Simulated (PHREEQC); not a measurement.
PHREEQC input (ion-association model, phreeqc.dat):

```
SOLUTION 1
  temp 25
  units mol/kgw
  pH 7 charge
  S(-2) 0.0012
  Na 0.0012
  Cl 0.076
  Fe(2) 0.001
END
```

Output:

```
Initial solution 1.

-----------------------------Solution composition------------------------------

	Elements           Molality       Moles

	Cl                7.600e-02   7.600e-02
	Fe(2)             1.000e-03   1.000e-03
	Na                1.200e-03   1.200e-03
	S(-2)             1.200e-03   1.200e-03

----------------------------Description of solution----------------------------

                                       pH  =   1.216      Charge balance
                                       pe  =   4.000
    Specific Conductance (µS/cm,  25°C)  = 26633
                        Density (g/cm³)  =   0.99852
                               Volume (L)  =   1.00438
                        Activity of water  =   0.997
                 Ionic strength (mol/kgw)  =   7.691e-02
                       Mass of water (kg)  =   1.000e+00
                 Total alkalinity (eq/kg)  =  -7.280e-02
                       Temperature (°C)  =  25.00
                  Electrical balance (eq)  =   1.216e-11
 Percent error, 100*(Cat-|An|)/(Cat+|An|)  =   0.00
                               Iterations  =   9
                                  Total H  = 1.110876e+02
                                  Total O  = 5.550622e+01

----------------------------Distribution of species----------------------------

                                               Log       Log       Log    mole V
   Species          Molality    Activity  Molality  Activity     Gamma  cm³/mol

   H+              7.280e-02   6.087e-02    -1.138    -1.216    -0.078      0.00
   OH-             2.123e-13   1.658e-13   -12.673   -12.780    -0.107     -3.79
   H2O             5.551e+01   9.974e-01     1.744    -0.001     0.000     18.07
Cl            7.600e-02
   Cl-             7.596e-02   5.965e-02    -1.119    -1.224    -0.105     18.30
   FeCl+           4.264e-05   3.395e-05    -4.370    -4.469    -0.099     (0)
Fe(2)         1.000e-03
   Fe+2            9.574e-04   4.123e-04    -3.019    -3.385    -0.366    -21.53
   FeCl+           4.264e-05   3.395e-05    -4.370    -4.469    -0.099     (0)
   FeOH+           2.672e-12   2.137e-12   -11.573   -11.670    -0.097     (0)
   Fe(HS)2         1.902e-12   1.936e-12   -11.721   -11.713     0.008     (0)
   Fe(HS)3-        6.075e-19   4.837e-19   -18.216   -18.315    -0.099     (0)
   Fe(OH)2         2.927e-22   2.980e-22   -21.534   -21.526     0.008     (0)
   Fe(OH)3-        2.269e-31   1.814e-31   -30.644   -30.741    -0.097     (0)
H(0)          5.154e-14
   H2              2.577e-14   2.623e-14   -13.589   -13.581     0.008     28.61
Na            1.200e-03
   Na+             1.200e-03   9.602e-04    -2.921    -3.018    -0.097     -1.14
   NaOH            1.565e-26   1.593e-26   -25.806   -25.798     0.008     (0)
O(0)          0.000e+00
   O2              0.000e+00   0.000e+00   -65.228   -65.220     0.008     30.40
S(-2)         1.200e-03
   H2S             1.200e-03   1.221e-03    -2.921    -2.913     0.008     37.16
   HS-             2.938e-09   2.295e-09    -8.532    -8.639    -0.107     20.83
   Fe(HS)2         1.902e-12   1.936e-12   -11.721   -11.713     0.008     (0)
   Fe(HS)3-        6.075e-19   4.837e-19   -18.216   -18.315    -0.099     (0)
   S-2             1.115e-20   4.554e-21   -19.953   -20.342    -0.389     (0)

------------------------------Saturation indices-------------------------------

  Phase               SI** log IAP   log K(298 K,   1 atm)

  FeS(ppt)         -6.89    -10.81   -3.92  FeS
  H2(g)           -10.48    -13.58   -3.10  H2
  H2O(g)           -1.50     -0.00    1.50  H2O
  H2S(g)           -1.86     -9.85   -7.99  H2S
  Halite           -5.81     -4.24    1.57  NaCl
  Mackinawite      -6.16    -10.81   -4.65  FeS
  O2(g)           -62.33    -65.22   -2.89  O2
  Pyrite            8.25    -10.23  -18.48  FeS2
  Sulfur            2.64      7.52    4.88  S

**For a gas, SI = log10(fugacity). Fugacity = pressure * phi / 1 atm.
  For ideal gases, phi = 1.
```

Precipitation was switched off in this run. Rows of some solids may be left out of the saturation table. The pe isn't typed and stays at its default of 4, so the indices of metals, sulfur and redox gases mean little.
